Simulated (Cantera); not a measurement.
# Reactions in the system H-Hg-O

Standard-state values (1 bar) from the NASA 1993 polynomials, evaluated with Cantera. Values are per mole of reaction as written; species without (g) are pure solids or liquids, kept so even where they would boil at 1 bar.

Hg + H2O(g) ⇌ HgO + H2(g)

```json
[
 {"T (K)": "473", "ΔH° (kJ)": "153.7", "ΔS° (J/K)": "-57.0", "ΔG° (kJ)": "180.7", "log10 K": "-19.95"},
 {"T (K)": "498", "ΔH° (kJ)": "154.1", "ΔS° (J/K)": "-56.1", "ΔG° (kJ)": "182.1", "log10 K": "-19.10"},
 {"T (K)": "523", "ΔH° (kJ)": "154.6", "ΔS° (J/K)": "-55.2", "ΔG° (kJ)": "183.5", "log10 K": "-18.32"},
 {"T (K)": "548", "ΔH° (kJ)": "155.1", "ΔS° (J/K)": "-54.3", "ΔG° (kJ)": "184.8", "log10 K": "-17.62"},
 {"T (K)": "573", "ΔH° (kJ)": "155.6", "ΔS° (J/K)": "-53.4", "ΔG° (kJ)": "186.2", "log10 K": "-16.97"},
 {"T (K)": "598", "ΔH° (kJ)": "156.1", "ΔS° (J/K)": "-52.6", "ΔG° (kJ)": "187.5", "log10 K": "-16.38"}
]
```
